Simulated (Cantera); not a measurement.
A perfectly stirred reactor is fed with C2H6 : O2 : N2 = 1 : 5.3 : 36.6 (molar parts), at 2330 Torr; it is adiabatic with a 675 K inlet, and is followed from long to short residence time, starting on the burning branch (τ in s: 0.3, 0.12, 0.049, 0.02, 0.0081, 0.0033, 0.0013, 0.00054, 0.00022, 8.9e-05, 3.6e-05, 1.5e-05).

Cantera simulation using GRI-Mech 3.0 (53 species, 325 reactions); the numbers are that mechanism's predictions, not measurements.

x: mole fraction; the columns are a selection and need not sum to one.

| τ (s) | T (K) | x C2H6 | x O2 | x NO2 | x CH4 | x NO |
|---|---|---|---|---|---|---|
| 0.30 | 1611 | 7.13e-7 | 0.0415 | ? | 7.65e-8 | 6.18e-6 |
| 0.12 | 1609 | 1.34e-6 | 0.0415 | 4.77e-8 | 1.13e-7 | 6.56e-6 |
| 0.049 | 1607 | 2.44e-6 | 0.0416 | 4.89e-8 | 1.80e-7 | 6.65e-6 |
| 0.020 | 1604 | 4.43e-6 | 0.0417 | ? | 3.24e-7 | 6.11e-6 |
| 0.0081 | 1597 | 8.10e-6 | 0.0420 | ? | 6.86e-7 | 5.08e-6 |
| 0.0033 | 1586 | 1.51e-5 | 0.0425 | ? | 1.72e-6 | 4.04e-6 |
| 0.0013 | 1566 | 3.04e-5 | 0.0436 | ? | 5.45e-6 | 3.14e-6 |
| 0.00054 | 1526 | 7.08e-5 | 0.0462 | ? | 2.18e-5 | 2.08e-6 |
| 0.00022 | 675 | 0.0233 | 0.124 | <1e-12 | <1e-12 | <1e-12 |
| 8.9e-5 | 675 | 0.0233 | 0.124 | <1e-12 | <1e-12 | <1e-12 |
| 3.6e-5 | 675 | 0.0233 | 0.124 | <1e-12 | <1e-12 | <1e-12 |
| 1.5e-5 | 675 | 0.0233 | 0.124 | <1e-12 | <1e-12 | <1e-12 |

Q: What belongs in the gaps?

A: 
- 0.30, x NO2: 4.09e-8
- 0.020, x NO2: 4.19e-8
- 0.0081, x NO2: 3.05e-8
- 0.0033, x NO2: 2.06e-8
- 0.0013, x NO2: 1.36e-8
- 0.00054, x NO2: 8.74e-9
